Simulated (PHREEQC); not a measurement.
PHREEQC input (ion-association model, phreeqc.dat):

```
SOLUTION 1
  temp 25
  units mol/kgw
  pH 7 charge
  S(6) 0.015
  Fe(2) 0.015
  Cl 0.00196
  Ca 0.00013
  F 0.011
  Na 0.0127
END
```

Output (species under 1e-08 mol/kgw left out):

```
Initial solution 1.

-----------------------------Solution composition------------------------------

	Elements           Molality       Moles

	Ca                1.300e-04   1.300e-04
	Cl                1.960e-03   1.960e-03
	F                 1.100e-02   1.100e-02
	Fe(2)             1.500e-02   1.500e-02
	Na                1.270e-02   1.270e-02
	S(6)              1.500e-02   1.500e-02

----------------------------Description of solution----------------------------

                                       pH  =   6.445      Charge balance
                                       pe  =   4.000
    Specific Conductance (µS/cm,  25°C)  = 3289
                        Density (g/cm³)  =   0.99986
                               Volume (L)  =   1.00299
                        Activity of water  =   0.999
                 Ionic strength (mol/kgw)  =   5.492e-02
                       Mass of water (kg)  =   1.000e+00
                 Total alkalinity (eq/kg)  =  -8.212e-14
                       Temperature (°C)  =  25.00
                  Electrical balance (eq)  =  -3.446e-10
 Percent error, 100*(Cat-|An|)/(Cat+|An|)  =  -0.00
                               Iterations  =   4
                                  Total H  = 1.110124e+02
                                  Total O  = 5.556622e+01

----------------------------Distribution of species----------------------------

                                               Log       Log       Log    mole V
   Species          Molality    Activity  Molality  Activity     Gamma  cm³/mol

   H+              4.225e-07   3.591e-07    -6.374    -6.445    -0.071      0.00
   OH-             3.498e-08   2.816e-08    -7.456    -7.550    -0.094     -3.86
   H2O             5.551e+01   9.991e-01     1.744    -0.000     0.000     18.07
Ca            1.300e-04
   Ca+2            9.386e-05   4.328e-05    -4.028    -4.364    -0.336    -17.60
   CaSO4           3.614e-05   3.660e-05    -4.442    -4.436     0.005      7.50
Cl            1.960e-03
   Cl-             1.947e-03   1.574e-03    -2.711    -2.803    -0.092     18.26
   FeCl+           1.303e-05   1.063e-05    -4.885    -4.974    -0.088     (0)
F             1.100e-02
   F-              1.044e-02   8.407e-03    -1.981    -2.075    -0.094     -1.12
   FeF+            5.043e-04   4.114e-04    -3.297    -3.386    -0.088     (0)
   NaF             4.838e-05   4.900e-05    -4.315    -4.310     0.005      7.26
   HF              4.470e-06   4.527e-06    -5.350    -5.344     0.005     12.50
   HF2-            1.790e-07   1.460e-07    -6.747    -6.836    -0.088     22.25
Fe(2)         1.500e-02
   Fe+2            1.039e-02   4.893e-03    -1.983    -2.310    -0.327    -21.62
   FeSO4           4.087e-03   4.139e-03    -2.389    -2.383     0.005     18.97
   FeF+            5.043e-04   4.114e-04    -3.297    -3.386    -0.088     (0)
   FeCl+           1.303e-05   1.063e-05    -4.885    -4.974    -0.088     (0)
   FeOH+           5.252e-06   4.306e-06    -5.280    -5.366    -0.086     (0)
   FeHSO4+         1.197e-08   9.768e-09    -7.922    -8.010    -0.088     (0)
Na            1.270e-02
   Na+             1.236e-02   1.013e-02    -1.908    -1.994    -0.086     -1.20
   NaSO4-          2.932e-04   2.414e-04    -3.533    -3.617    -0.084     15.55
   NaF             4.838e-05   4.900e-05    -4.315    -4.310     0.005      7.26
S(6)          1.500e-02
   SO4-2           1.058e-02   4.756e-03    -1.975    -2.323    -0.347     15.28
   FeSO4           4.087e-03   4.139e-03    -2.389    -2.383     0.005     18.97
   NaSO4-          2.932e-04   2.414e-04    -3.533    -3.617    -0.084     15.55
   CaSO4           3.614e-05   3.660e-05    -4.442    -4.436     0.005      7.50
   HSO4-           2.035e-07   1.660e-07    -6.691    -6.780    -0.088     40.46
   FeHSO4+         1.197e-08   9.768e-09    -7.922    -8.010    -0.088     (0)

------------------------------Saturation indices-------------------------------

  Phase               SI** log IAP   log K(298 K,   1 atm)

  Fluorite          2.09     -8.51  -10.60  CaF2
  Gypsum           -2.11     -6.69   -4.58  CaSO4:2H2O
  H2(g)           -20.94    -24.04   -3.10  H2
  H2O(g)           -1.50     -0.00    1.50  H2O
  Halite           -6.37     -4.80    1.57  NaCl
  Melanterite      -2.43     -4.64   -2.21  FeSO4:7H2O
  O2(g)           -41.41    -44.30   -2.89  O2

**For a gas, SI = log10(fugacity). Fugacity = pressure * phi / 1 atm.
  For ideal gases, phi = 1.
```

Precipitation was switched off in this run. Saturation is exceeded, for instance for Fluorite; the values hold only as long as no solid forms. Complexes and solids missing from the database can't appear. Fluoro complexes past AlF4- and FeF3 are missing from the database. Rows of some solids may be left out of the saturation table. The pe isn't typed and stays at its default of 4, so the indices of metals, sulfur and redox gases mean little.
